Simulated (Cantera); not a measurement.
A Cantera script and its output.

```python
import numpy as np
import cantera as ct

gas = ct.Solution("gri30.yaml")
gas.TPX = 748, 101325, {'C2H6': 1, 'O2': 3.8, 'N2': 14.3}
inlet = ct.Reservoir(gas, clone=True)
gas.equilibrate("HP")  # start burning
reactor = ct.IdealGasConstPressureReactor(gas, energy="on", clone=False)
exhaust = ct.Reservoir(gas, clone=True)
tau = [0.047, 0.023, 0.011, 0.0054, 0.0026, 0.0013, 0.00063, 0.0003, 0.00015, 7.2e-05, 3.5e-05, 1.7e-05, 8.2e-06][0]
for a, b in ((inlet, reactor), (reactor, exhaust)):
    ct.MassFlowController(a, b, mdot=lambda t: reactor.mass / tau)
net = ct.ReactorNet([reactor])
show = ['C2H6', 'O2', 'CO2', 'O', 'H2', 'HCN', 'C2H2']

rows = []
print(f"{'tau/s':>10s}{'T/K':>9s}" + "".join(f"{s:>11s}" for s in show))
for tau in [0.047, 0.023, 0.011, 0.0054, 0.0026, 0.0013, 0.00063, 0.0003, 0.00015, 7.2e-05, 3.5e-05, 1.7e-05, 8.2e-06]:
    net.initial_time = 0.0
    net.advance(30 * tau)
    before = gas.X
    net.advance(40 * tau)
    drift = np.max(np.abs(gas.X - before) / (gas.X + 1e-9))
    rows.append([gas.T, *gas[show].X, drift])
    print(f"{tau:10.3e}{gas.T:9.1f}" + "".join(f"{x:11.3e}" for x in gas[show].X))
```

Result:

```
     tau/s      T/K       C2H6         O2        CO2          O         H2        HCN       C2H2
 4.700e-02   2408.9  1.846e-07  2.079e-02  8.511e-02  1.529e-03  4.358e-03  2.686e-07  3.986e-07
 2.300e-02   2398.7  3.741e-07  2.173e-02  8.409e-02  1.706e-03  4.656e-03  3.750e-07  7.341e-07
 1.100e-02   2378.5  7.743e-07  2.306e-02  8.226e-02  2.028e-03  5.215e-03  4.536e-07  1.290e-06
 5.400e-03   2346.4  1.552e-06  2.474e-02  7.958e-02  2.541e-03  6.075e-03  4.804e-07  2.044e-06
 2.600e-03   2300.9  3.130e-06  2.678e-02  7.610e-02  3.306e-03  7.268e-03  4.812e-07  3.017e-06
 1.300e-03   2249.6  6.019e-06  2.886e-02  7.247e-02  4.211e-03  8.570e-03  4.986e-07  4.157e-06
 6.300e-04   2192.1  1.189e-05  3.112e-02  6.861e-02  5.231e-03  9.955e-03  5.710e-07  5.774e-06
 3.000e-04   2132.7  2.425e-05  3.364e-02  6.449e-02  6.169e-03  1.126e-02  7.442e-07  8.463e-06
 1.500e-04   2078.3  4.911e-05  3.657e-02  5.994e-02  6.689e-03  1.227e-02  1.076e-06  1.337e-05
 7.200e-05   2018.2  1.140e-04  4.147e-02  5.275e-02  6.398e-03  1.318e-02  1.857e-06  2.674e-05
 3.500e-05   1923.8  3.739e-04  5.335e-02  3.781e-02  3.989e-03  1.503e-02  4.266e-06  1.002e-04
 1.700e-05    748.0  5.236e-02  1.990e-01 -3.838e-16  2.735e-22 -3.746e-16 -7.206e-20 -1.086e-17
 8.200e-06    748.0  5.236e-02  1.990e-01 -5.715e-20  1.618e-22 -4.744e-20 -1.073e-23 -1.617e-21
```

Computed with Cantera and GRI-Mech 3.0 (53 species, 325 reactions).
